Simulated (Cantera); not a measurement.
Input: 1 mol Si₃N₄, a varied amount of O₂, 190 mol N₂, at 1.30e-5 bar.

Equilibrium computed with Cantera from the NASA thermochemical tables; the gas is ideal and each condensed phase is pure. Candidate condensed phases: Si, SiO₂, Si₂N₂O, Si₃N₄; 16 gas species. Mutual solubility and eutectic melting of coexisting phases are not modelled. The tables hold silica as quartz up to 1696 K and as liquid above; real silica turns to tridymite and cristobalite and melts near 1996 K. Equilibrium is a limit: real reactors are often held back by kinetics, nucleation or transport.

Stable condensed phases, one row left out:

```
T in K \ n(O₂) in mol
         0.15 0.18 0.23 0.28 0.34 0.42 0.51 0.63 0.77 0.95
   1923     A    A    A    A    A    A    A    A    A    A
   1823     A    A    A    A    A    A    A    A    A    A
   1623     B    B    B    B    A    A    A    A    A    A
   1523     B    B    B    B    B    B    B    B    B    B
   1423     C    C    C    C    C    C    C    C    C    D
   1323     D    D    D    D    D    D    D    D    E    E
   1223     D    D    D    D    D    D    D    D    E    F
   1123     D    D    D    D    D    D    D    D    F    F
```

A: gas only; B: Si; C: Si₃N₄; D: Si₂N₂O + Si₃N₄; E: Si₂N₂O; F: SiO₂ + Si₂N₂O.

Problem. Give the row for 1723 K.

Solution. 0.15: gas only; 0.18: gas only; 0.23: gas only; 0.28: gas only; 0.34: gas only; 0.42: gas only; 0.51: gas only; 0.63: gas only; 0.77: gas only; 0.95: gas only.
